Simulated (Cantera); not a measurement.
# Cu₂O + C + N₂ + CO (carbothermic reduction)

A closed system holds: 1 mol Cu₂O, 0.72 mol C, 0.66 mol N₂, a varied amount of CO, equilibrated at 975 K and 0.00133 bar.

Equilibrium computed with Cantera from the NASA thermochemical tables; the gas is ideal and each condensed phase is pure. Candidate condensed phases: C, Cu, CuO, Cu₂O; 27 gas species. Rates play no part.

| n(CO) (mol) | log p CO | log p N₂ | log p CO₂ | log p Cu | n Cu(s) |
|---|---|---|---|---|---|
| 0.57 | -3.16 | -3.35 | -3.72 | -11.25 | 2.00 |
| 0.75 | -3.13 | -3.38 | -3.76 | -11.25 | 2.00 |
| 0.99 | -3.09 | -3.43 | -3.80 | -11.25 | 2.00 |
| 1.3 | -3.06 | -3.48 | -3.86 | -11.25 | 2.00 |
| 1.7 | -3.03 | -3.54 | -3.92 | -11.25 | 2.00 |
| 2.3 | -3.00 | -3.62 | -3.99 | -11.25 | 2.00 |
| 3 | -2.98 | -3.70 | -4.07 | -11.25 | 2.00 |
| 3.9 | -2.96 | -3.78 | -4.15 | -11.25 | 2.00 |
| 5.1 | -2.94 | -3.87 | -4.24 | -11.25 | 2.00 |
| 6.8 | -2.93 | -3.97 | -4.34 | -11.25 | 2.00 |
| 8.9 | -2.92 | -4.07 | -4.44 | -11.25 | 2.00 |
log p: log10 of the partial pressure in bar; n: condensed amount in mol.

From 0.57 mol CO to 8.9 mol CO the condensed part is Cu(s).
